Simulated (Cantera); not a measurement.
Input: 1 mol CF₄, held at 2925 K and 1330 Pa.

Equilibrium computed with Cantera from the NASA thermochemical tables; the gas is ideal and each condensed phase is pure. Candidate condensed phases: C; 13 gas species. The numbers say what is thermodynamically allowed, not how fast it happens.

Base state: F 0.825, CF 0.0813, CF₂ 0.0801, C₃ 0.0103, C 0.00183, C₂ 0.00103, CF₃ 0.000192, C₅ 0.000149 (mole fractions); condensed: C(graphite).

Question: What changes in the equilibrium state with this change: CF₄ replaced by c-C₄F₈?

Answer: 
```json
[
 {"species": "F", "before": "0.825", "after": "0.825"},
 {"species": "CF", "before": "0.0813", "after": "0.0813"},
 {"species": "CF₂", "before": "0.0801", "after": "0.0801"},
 {"species": "C", "before": "0.00183", "after": "0.00183"},
 {"species": "C₂", "before": "0.00103", "after": "0.00103"},
 {"species": "C₃", "before": "0.0103", "after": "0.0103"},
 {"species": "CF₄", "before": "2.22e-5", "after": "2.22e-5"},
 {"species": "C₄", "before": "2.79e-5", "after": "2.79e-5"},
 {"species": "CF₃", "before": "0.000192", "after": "0.000192"},
 {"species": "C₂F₂", "before": "3.61e-5", "after": "3.61e-5"},
 {"species": "C₅", "before": "0.000149", "after": "0.000149"},
 {"species": "C(graphite), mol", "before": "0.260", "after": "2.52"}
]
```
The feed counts by its element totals alone.

Question: What changes in the equilibrium state with this change: temperature from 2925 K to 1223.15 K?

Answer: 
| species | before | after |
|---|---|---|
| CF₄ | 2.22e-5 | 1.000 |
| F | 0.825 | 6.50e-7 |
| CF₃ | 0.000192 | 3.70e-7 |
| CF | 0.0813 | <1e-9 |
| C₃ | 0.0103 | <1e-9 |
| CF₂ | 0.0801 | 1.40e-7 |
| C | 0.00183 | <1e-9 |
| C₂ | 0.00103 | <1e-9 |
| C₅ | 0.000149 | <1e-9 |
| C₂F₂ | 3.61e-5 | <1e-9 |
| C₄ | 2.79e-5 | <1e-9 |
| C(graphite), mol | 0.260 | 0 |
Gases not in the tables: C₂F₆ and larger saturated fluorocarbons.

Question: What changes in the equilibrium state with this change: pressure from 1330 Pa to 100000 Pa?

Answer: 
| species | before | after |
|---|---|---|
| F | 0.825 | 0.545 |
| CF₂ | 0.0801 | 0.250 |
| CF₄ | 2.22e-5 | 0.170 |
| C₃ | 0.0103 | 1.19e-7 |
| CF₃ | 0.000192 | 0.0297 |
| CF | 0.0813 | 0.00512 |
| C₅ | 0.000149 | <1e-9 |
| C₄ | 2.79e-5 | <1e-9 |
| C(graphite), mol | 0.260 | 0 |
The tables' values for C₂F₄ are old estimates; treat these amounts as uncertain. Gases not in the tables: C₂F₆ and larger saturated fluorocarbons.
